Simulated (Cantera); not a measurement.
A freely propagating, adiabatic, planar premixed flame of C2H6 : O2 : N2 = 1 : 2.33 : 8.77 (molar parts), unburnt at 650 K and 1.00 bar; mixture-averaged transport, grid criteria slope 0.08 and curve 0.16, no radiation.

Model: GRI-Mech 3.0 (53 species, 325 reactions), integrated in Cantera. Burning velocities carry a grid error of a few per cent, more on coarse grids.

**Question.** What does this change do: C2H6 1 to 1.3 parts?

**Answer.** 
```csv
quantity,before,after
laminar burning velocity,101 cm/s,46.0 cm/s
thermal thickness,0.389 mm,0.739 mm
peak x(CH4),0.00725,0.0132
peak x(CH2O),0.00259,0.00243
peak x(H2O2),0.000153,0.000308
peak x(O),0.000312,3.53e-5
```
